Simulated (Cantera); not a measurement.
Input (Python, Cantera) and output of one run.

```python
import numpy as np
import cantera as ct

gas_names = """
    C CF CF2 CF3 CF4 CH CHF3 CH2 CH2F2 CH3 CH3F CH4 C2 C2F2 C2F4 C2H C2HF C2H2,acetylene C2H2,vinylidene
    C2H3,vinyl C2H4 C2H5 C2H6 C3 C3H3,propargyl C3H4,allene C3H4,propyne C3H4,cyclo- C3H5,allyl
    C3H6,propylene C3H6,cyclo- C3H7,n-propyl C3H7,i-propyl C3H8 C4 C4H2 C4H4,1,3-cyclo- C4H6,butadiene
    C4H6,2-butyne C4H6,cyclo- C4H8,1-butene C4H8,cis2-buten C4H8,tr2-butene C4H8,isobutene C4H8,cyclo-
    C4H9,n-butyl C4H9,i-butyl C4H9,s-butyl C4H9,t-butyl C4H10,isobutane C4H10,n-butane C5 C5H6,1,3cyclo-
    C5H8,cyclo- C5H10,1-pentene C5H10,cyclo- C5H11,pentyl C5H11,t-pentyl C5H12,n-pentane C5H12,i-pentane
    CH3C(CH3)2CH3 C6H2 C6H5,phenyl C6H6 C6H10,cyclo- C6H12,1-hexene C6H12,cyclo- C6H13,n-hexyl
    C7H7,benzyl C7H8 C7H14,1-heptene C7H15,n-heptyl C7H16,n-heptane C8H8,styrene C8H10,ethylbenz
    C8H16,1-octene C8H17,n-octyl C8H18,isooctane C8H18,n-octane C9H19,n-nonyl C10H8,naphthale
    C10H21,n-decyl C12H9,o-bipheny C12H10,bipheny F F2 H HF H2 H2F2 H3F3 H4F4 H5F5 H6F6 H7F7
""".split()
cond_names = """
    C(gr) C6H6(L) C7H8(L) C8H18(L),n-octa
""".split()


def load(file, names, dense=False):
    # The tables refer to 1 bar. Condensed volumes are neglected.
    table = {s.name: s for s in ct.Species.list_from_file(file)}
    out = []
    for n in names:
        d = dict(table[n].input_data)
        d["thermo"] = dict(d["thermo"], **{"reference-pressure": 1e5})
        if dense:
            d["equation-of-state"] = {"model": "constant-volume", "density": "1e6 g/cm^3"}
        out.append(ct.Species.from_dict(d))
    return out


gas = ct.Solution(thermo="ideal-gas", species=load("nasa_gas.yaml", gas_names))
cond = {s.name: ct.Solution(thermo="fixed-stoichiometry", species=[s], name=s.name)
        for s in load("nasa_condensed.yaml", cond_names, dense=True)}
atoms = {
    'C2F6': {'C': 2, 'F': 6},
    'H2': {'H': 2},
}
top_T = {'C(gr)': 4500}  # K; cautious upper limits of use, not melting points


def equilibrate(T, P, feed):
    n = {}
    for name, mol in feed.items():
        for a, k in atoms[name].items():
            n[a] = n.get(a, 0.0) + k * mol
    gas.TPX = T, P, n
    mass = sum(n.values()) * gas.mean_molecular_weight
    gas.equilibrate("TP")
    valid = [c for c in cond.values() if c.min_temp <= T <= top_T.get(c.name, c.max_temp)]
    mix = ct.Mixture([(gas, mass / gas.mean_molecular_weight)] + [(c, 0.0) for c in valid])
    mix.T, mix.P = T, P
    mix.equilibrate("TP", solver="vcs", rtol=1e-11, max_steps=5000)
    return mix


results = []
feed = {'C2F6': 1, 'H2': 0.29}  # mol
P = 880  # Pa
for T in [1623, 1648, 1673, 1698, 1723, 1748, 1773, 1798, 1823, 1848, 1873, 1898, 1923, 1948]:
    mix = equilibrate(T, P, feed)
    results.append((T, P, feed, dict(zip(mix.species_names, mix.species_moles))))

top = {s: max(r[3][s] / sum(r[3][g] for g in gas_names) for r in results) for s in gas_names}
cols = sorted((s for s in top if top[s] > 1e-06), key=lambda s: -top[s])[:9]
seen = [c for c in cond_names if any(r[3].get(c, 0) > 1e-12 for r in results)]
print("log10 of partial pressures in bar; condensed amounts in mol")
print(f"{'T/K':>10s}" + "".join(f"{s[:9]:>10s}" for s in cols + seen))
for T, P, feed, n in results:
    ng = sum(n[g] for g in gas_names)
    print(f"{T:10.4g}" + "".join(f"{np.log10(max(n[s] / ng * P / 1e5, 1e-99)):10.3f}" for s in cols)
          + "".join(f"{n.get(c, 0):10.4g}" for c in seen))
```

Result:

```
log10 of partial pressures in bar; condensed amounts in mol
       T/K       CF4        HF       CF2         F       CF3        CF      C2F4      CHF3     C(gr)
      1623    -2.212    -2.579    -4.739    -5.422    -5.565    -8.762    -9.115    -7.927     0.643
      1648    -2.212    -2.580    -4.604    -5.268    -5.454    -8.526    -8.980    -7.906    0.6424
      1673    -2.213    -2.580    -4.472    -5.118    -5.348    -8.297    -8.850    -7.886    0.6415
      1698    -2.214    -2.580    -4.345    -4.973    -5.245    -8.075    -8.723    -7.866    0.6403
      1723    -2.215    -2.581    -4.222    -4.831    -5.145    -7.860    -8.601    -7.848    0.6388
      1748    -2.217    -2.582    -4.102    -4.695    -5.048    -7.650    -8.482    -7.830    0.6369
      1773    -2.219    -2.582    -3.986    -4.562    -4.954    -7.447    -8.368    -7.814    0.6344
      1798    -2.221    -2.584    -3.874    -4.432    -4.864    -7.250    -8.257    -7.798    0.6314
      1823    -2.225    -2.585    -3.765    -4.307    -4.776    -7.059    -8.150    -7.784    0.6276
      1848    -2.229    -2.587    -3.660    -4.185    -4.692    -6.873    -8.047    -7.770     0.623
      1873    -2.234    -2.589    -3.558    -4.067    -4.611    -6.692    -7.947    -7.758    0.6173
      1898    -2.240    -2.592    -3.460    -3.952    -4.533    -6.516    -7.852    -7.748    0.6103
      1923    -2.248    -2.596    -3.365    -3.841    -4.458    -6.346    -7.761    -7.740    0.6019
      1948    -2.257    -2.600    -3.274    -3.732    -4.387    -6.180    -7.674    -7.733    0.5917
```

Equilibrium computed with Cantera from the NASA thermochemical tables; the gas is ideal and each condensed phase is pure. The feed counts by its element totals alone. Gases not in the tables: C2F6 and larger saturated fluorocarbons.
